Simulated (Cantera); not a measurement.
An isothermal, constant-pressure homogeneous reactor starts with CH₄ : CO₂ : H₂ = 1 : 2 : 0.26 (molar parts), at 1750 K and 20300 Torr. Integrator tolerance rtol = 1e-08.

Computed with Cantera and GRI-Mech 3.0 (53 species, 325 reactions). The pressure lies above the range GRI-Mech 3.0 was tuned for (to about 10 atm).

Question: What does this change do: pressure from 20300 Torr to 750 Torr?

Answer: 
| quantity | before | after |
|---|---|---|
| x(CH₄) at 1.00 s | 0.000746 (gas-phase equilibrium 2.56e-5) | 0.00334 (gas-phase equilibrium 3.51e-8) |
| x(CO₂) at 1.00 s | 0.0612 (gas-phase equilibrium 0.0607) | 0.0660 (gas-phase equilibrium 0.0607) |
| x(H₂) at 1.00 s | 0.299 (gas-phase equilibrium 0.300) | 0.288 (gas-phase equilibrium 0.300) |
| x(H₂O₂) at 1.00 s | 1.36e-12 (gas-phase equilibrium 1.36e-12) | 1.58e-12 (gas-phase equilibrium 1.35e-12) |
| x(CO) at 1.00 s | 0.509 (gas-phase equilibrium 0.510) | 0.502 (gas-phase equilibrium 0.510) |
| x(CH₂CO) at 1.00 s | 1.29e-7 (gas-phase equilibrium 4.55e-9) | 2.31e-6 (gas-phase equilibrium 6.24e-12) |
